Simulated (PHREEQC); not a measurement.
Part of a PHREEQC output (ion-association model, wateq4f.dat) (species under 1e-09 mol/kgw left out):

```
Initial solution 1.

-----------------------------Solution composition------------------------------

	Elements           Molality       Moles

	Cl                4.400e-03   4.400e-03
	Mn(2)             6.400e-02   6.400e-02
	S(6)              6.400e-02   6.400e-02
	Zn                2.200e-03   2.200e-03

----------------------------Description of solution----------------------------

                                       pH  =   6.148      Charge balance
                                       pe  =   4.000
                        Activity of water  =   0.998
                 Ionic strength (mol/kgw)  =   1.471e-01
                       Mass of water (kg)  =   1.000e+00
                 Total alkalinity (eq/kg)  =   2.294e-17
                       Temperature (°C)  =  30.00
                  Electrical balance (eq)  =  -5.171e-17
 Percent error, 100*(Cat-|An|)/(Cat+|An|)  =  -0.00
                               Iterations  =   8
                                  Total H  = 1.110124e+02
                                  Total O  = 5.576222e+01

----------------------------Distribution of species----------------------------

                                               Log       Log       Log    mole V
   Species          Molality    Activity  Molality  Activity     Gamma  cm³/mol

   H+              8.798e-07   7.113e-07    -6.056    -6.148    -0.092      0.00
   OH-             2.783e-08   2.031e-08    -7.555    -7.692    -0.137     (0)
   H2O             5.551e+01   9.982e-01     1.744    -0.001     0.000     18.09
Cl            4.400e-03
   Cl-             4.182e-03   3.067e-03    -2.379    -2.513    -0.135     (0)
   MnCl+           2.127e-04   1.610e-04    -3.672    -3.793    -0.121     (0)
   ZnCl+           4.895e-06   3.619e-06    -5.310    -5.441    -0.131     (0)
   MnCl2           2.083e-07   2.155e-07    -6.681    -6.667     0.015     (0)
   ZnOHCl          4.863e-08   5.031e-08    -7.313    -7.298     0.015     (0)
   ZnCl2           1.146e-08   1.186e-08    -7.941    -7.926     0.015     (0)
Mn(2)         6.400e-02
   Mn+2            3.623e-02   1.288e-02    -1.441    -1.890    -0.449     (0)
   MnSO4           2.755e-02   2.850e-02    -1.560    -1.545     0.015     (0)
   MnCl+           2.127e-04   1.610e-04    -3.672    -3.793    -0.121     (0)
   MnOH+           9.167e-07   6.939e-07    -6.038    -6.159    -0.121     (0)
   MnCl2           2.083e-07   2.155e-07    -6.681    -6.667     0.015     (0)
S(6)          6.400e-02
   SO4-2           3.498e-02   1.133e-02    -1.456    -1.946    -0.490     (0)
   MnSO4           2.755e-02   2.850e-02    -1.560    -1.545     0.015     (0)
   ZnSO4           9.409e-04   9.734e-04    -3.026    -3.012     0.015     (0)
   Zn(SO4)2-2      2.604e-04   8.629e-05    -3.584    -4.064    -0.480     (0)
   HSO4-           1.170e-06   8.755e-07    -5.932    -6.058    -0.126     (0)
Zn            2.200e-03
   Zn+2            9.926e-04   3.529e-04    -3.003    -3.452    -0.449     (0)
   ZnSO4           9.409e-04   9.734e-04    -3.026    -3.012     0.015     (0)
   Zn(SO4)2-2      2.604e-04   8.629e-05    -3.584    -4.064    -0.480     (0)
   ZnCl+           4.895e-06   3.619e-06    -5.310    -5.441    -0.131     (0)
   ZnOH+           1.039e-06   7.886e-07    -5.983    -6.103    -0.120     (0)
   ZnOHCl          4.863e-08   5.031e-08    -7.313    -7.298     0.015     (0)
   ZnCl2           1.146e-08   1.186e-08    -7.941    -7.926     0.015     (0)
   Zn(OH)2         8.460e-09   8.751e-09    -8.073    -8.058     0.015     (0)

------------------------------Saturation indices-------------------------------

  Phase               SI** log IAP   log K(303 K,   1 atm)

  Bianchite        -3.64     -5.40   -1.77  ZnSO4:6H2O
  Birnessite      -12.90     30.70   43.60  MnO2
  Goslarite        -3.48     -5.40   -1.92  ZnSO4:7H2O
  H2(g)           -20.30    -23.47   -3.17  H2
  H2O(g)           -1.38     -0.00    1.38  H2O
  Hausmannite      -8.30     51.51   59.81  Mn3O4
  Manganite        -4.79     20.55   25.34  MnOOH
  MnCl2:4H2O       -9.84     -6.92    2.92  MnCl2:4H2O
  MnSO4            -6.32     -3.84    2.48  MnSO4
  Nsutite         -11.86     30.70   42.56  MnO2
  O2(g)           -40.93    -43.86   -2.93  O2
  Pyrochroite      -4.80     10.40   15.20  Mn(OH)2
  Pyrolusite       -9.89     30.70   40.59  MnO2
  Zincite(c)       -2.03      8.84   10.88  ZnO
  Zincosite        -8.18     -5.40    2.78  ZnSO4
  Zn(OH)2-a        -3.61      8.84   12.45  Zn(OH)2
  Zn(OH)2-b        -2.91      8.84   11.75  Zn(OH)2
  Zn(OH)2-c        -3.36      8.84   12.20  Zn(OH)2
  Zn(OH)2-e        -2.66      8.84   11.50  Zn(OH)2
  Zn(OH)2-g        -2.87      8.84   11.71  Zn(OH)2
  Zn2(OH)2SO4      -4.06      3.44    7.50  Zn2(OH)2SO4
  Zn2(OH)3Cl       -6.18      9.02   15.20  Zn2(OH)3Cl
  Zn3O(SO4)2      -20.22     -1.95   18.27  ZnO:2ZnSO4
  Zn4(OH)6SO4      -7.27     21.13   28.40  Zn4(OH)6SO4
  Zn5(OH)8Cl2     -11.61     26.89   38.50  Zn5(OH)8Cl2
  ZnCl2           -15.30     -8.48    6.82  ZnCl2
  ZnMetal         -36.76    -11.45   25.31  Zn
  ZnO(a)           -2.47      8.84   11.31  ZnO
  ZnSO4:H2O        -4.70     -5.40   -0.70  ZnSO4:H2O

**For a gas, SI = log10(fugacity). Fugacity = pressure * phi / 1 atm.
  For ideal gases, phi = 1.
```

Task: What share of the Zn does its main species hold, and what mean charge does dissolved Zn carry?

Result: Zn+2 holds 45 % of the Zn; over all its species the charge per Zn is 0.67.

Precipitation was switched off in this run. Rows of some solids may be left out of the saturation table. The pe isn't typed and stays at its default of 4, so the indices of metals, sulfur and redox gases mean little.
